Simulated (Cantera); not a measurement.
## Thermodynamics of abatement and gas-phase synthesis, feed SF₆ + O₂

Charge: 1 mol SF₆, a varied amount of O₂, equilibrated at 1300 K and 240 bar.

Method: chemical equilibrium by Gibbs-energy minimisation in Cantera with the NASA 1993 tables (ideal gas, pure condensed phases). Candidate condensed phases: S; 25 gas species. The ideal-gas law is rough above about 30 bar. Kinetics and transport are ignored.

```json
[
 {"n(O₂) (mol)": "0.023", "x SF₆": "0.977", "x O₂": "0.0224", "x F": "0.000392", "x SO₂F₂": "0.000115", "x FO₂": "2.45e-6", "x F₂": "3.89e-5", "x SF₄": "4.72e-6", "x SF₅": "3.40e-6"},
 {"n(O₂) (mol)": "0.035", "x SF₆": "0.966", "x O₂": "0.0337", "x F": "0.000423", "x SO₂F₂": "0.000127", "x FO₂": "3.98e-6", "x F₂": "4.52e-5", "x SF₄": "4.01e-6", "x SF₅": "3.12e-6"},
 {"n(O₂) (mol)": "0.055", "x SF₆": "0.947", "x O₂": "0.0520", "x F": "0.000458", "x SO₂F₂": "0.000140", "x FO₂": "6.65e-6", "x F₂": "5.28e-5", "x SF₄": "3.36e-6", "x SF₅": "2.83e-6"},
 {"n(O₂) (mol)": "0.086", "x SF₆": "0.920", "x O₂": "0.0790", "x F": "0.000492", "x SO₂F₂": "0.000154", "x FO₂": "1.09e-5", "x F₂": "6.12e-5", "x SF₄": "2.82e-6", "x SF₅": "2.56e-6"},
 {"n(O₂) (mol)": "0.13", "x SF₆": "0.884", "x O₂": "0.115", "x F": "0.000524", "x SO₂F₂": "0.000168", "x FO₂": "1.68e-5", "x F₂": "6.93e-5", "x SF₄": "2.40e-6", "x SF₅": "2.31e-6"},
 {"n(O₂) (mol)": "0.21", "x SF₆": "0.826", "x O₂": "0.173", "x F": "0.000558", "x SO₂F₂": "0.000184", "x FO₂": "2.70e-5", "x F₂": "7.86e-5", "x SF₄": "1.97e-6", "x SF₅": "2.02e-6"},
 {"n(O₂) (mol)": "0.32", "x SF₆": "0.757", "x O₂": "0.242", "x F": "0.000583", "x SO₂F₂": "0.000198", "x FO₂": "3.95e-5", "x F₂": "8.58e-5", "x SF₄": "1.65e-6", "x SF₅": "1.77e-6"},
 {"n(O₂) (mol)": "0.5", "x SF₆": "0.666", "x O₂": "0.333", "x F": "0.000603", "x SO₂F₂": "0.000210", "x FO₂": "5.61e-5", "x F₂": "9.16e-5", "x SF₄": "1.36e-6", "x SF₅": "1.51e-6"},
 {"n(O₂) (mol)": "0.78", "x SF₆": "0.561", "x O₂": "0.438", "x F": "0.000612", "x SO₂F₂": "0.000219", "x FO₂": "7.49e-5", "x F₂": "9.45e-5", "x SF₄": "1.11e-6", "x SF₅": "1.25e-6"},
 {"n(O₂) (mol)": "1.2", "x SF₆": "0.454", "x O₂": "0.545", "x F": "0.000610", "x SO₂F₂": "0.000223", "x FO₂": "9.30e-5", "x F₂": "9.40e-5", "x SF₄": "9.06e-7", "x SF₅": "1.02e-6"},
 {"n(O₂) (mol)": "1.9", "x SF₆": "0.344", "x O₂": "0.655", "x F": "0.000597", "x SO₂F₂": "0.000221", "x FO₂": "0.000109", "x F₂": "8.99e-5", "x SF₄": "7.19e-7", "x SF₅": "7.89e-7"},
 {"n(O₂) (mol)": "2.9", "x SF₆": "0.256", "x O₂": "0.743", "x F": "0.000576", "x SO₂F₂": "0.000216", "x FO₂": "0.000120", "x F₂": "8.37e-5", "x SF₄": "5.74e-7", "x SF₅": "6.08e-7"},
 {"n(O₂) (mol)": "4.6", "x SF₆": "0.178", "x O₂": "0.821", "x F": "0.000546", "x SO₂F₂": "0.000206", "x FO₂": "0.000125", "x F₂": "7.52e-5", "x SF₄": "4.45e-7", "x SF₅": "4.46e-7"}
]
```
x: gas mole fraction; nothing condenses.

From 0.023 mol O₂ to 4.6 mol O₂ nothing is condensed.
